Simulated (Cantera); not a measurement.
A perfectly stirred reactor is fed with 3.08 % CH4, 96.2 % H2, 0.423 % CO2, 0.298 % N2, at 10.00 Torr; it is held at 2525 K, and followed from long to short residence time.

Detailed kinetics in Cantera: GRI-Mech 3.0 (53 species, 325 reactions). GRI-Mech 3.0 stops at C3 and has no aromatics, soot or wall deposition, so with more carbon than oxygen in the feed, carbon stays in small species such as C2H2 where larger ones or solid carbon would form. Radical loss at walls, strong at low pressure, is not modelled.

x: mole fraction; the columns are a selection and need not sum to one.

```
τ (s)      x CH4   x H2     x CO2     x OH     x CH3
------  --------  -----  --------  -------  --------
0.77     2.07e-5  0.833   5.94e-7      ___   6.35e-5
0.29     9.55e-5  0.882   2.51e-6      ___  0.000182
0.11    0.000373  0.914   1.03e-5      ___  0.000453
0.041    0.00109  0.929   3.73e-5      ___  0.000947
0.016    0.00259  0.937  0.000117  2.16e-5   0.00174
0.0059   0.00582  0.942  0.000374  2.09e-5   0.00307
0.0022    0.0115  0.945   0.00106      ___   0.00472
```

### Question
Some entries are withheld; supply them.

### Answer

- 0.77, x OH: 6.12e-7
- 0.29, x OH: 2.35e-6
- 0.11, x OH: 7.54e-6
- 0.041, x OH: 1.61e-5
- 0.0022, x OH: 1.56e-5
